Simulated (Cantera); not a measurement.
A closed system holds: 1 mol Si, 1 mol Br2, 1 mol H2, at 0.00680 bar.

Cantera equilibrium calculation (NASA polynomials, part measured and part estimated; ideal gas, pure solids and liquids). Candidate condensed phases: Br2, Si; 19 gas species. The tables' values for SiBr3, SiBr are old estimates; treat these amounts as uncertain. The numbers say what is thermodynamically allowed, not how fast it happens.

x: gas mole fraction; n: condensed amount in mol.

```csv
T (K),x H2,x SiBr2,x SiBr4,x HBr,x SiBr3,n Si(s)
900,0.639,0.00160,0.314,0.0355,0.000931,0.508
950,0.625,0.00455,0.304,0.0549,0.00194,0.513
1000,0.606,0.0115,0.290,0.0803,0.00368,0.517
1050,0.580,0.0261,0.268,0.111,0.00640,0.517
1100,0.547,0.0532,0.235,0.146,0.0101,0.509
1150,0.508,0.0974,0.191,0.182,0.0144,0.486
1200,0.468,(withheld),(withheld),(withheld),0.0179,(withheld)
1250,0.431,(withheld),(withheld),0.234,0.0192,(withheld)
1300,0.405,0.284,0.0457,0.244,0.0177,0.338
1350,0.390,0.323,0.0216,0.247,0.0144,0.300
1400,0.384,0.345,0.00970,0.246,0.0111,0.277
1450,0.382,0.357,0.00437,0.243,0.00832,0.264
```

Problem. What belongs in the gaps?

Solution. 
- 1250, x SiBr2: 0.226
- 1250, x SiBr4: 0.0862
- 1250, n Si(s): 0.391
- 1200, x SiBr2: 0.158
- 1200, x SiBr4: 0.139
- 1200, x HBr: 0.212
- 1200, n Si(s): 0.445
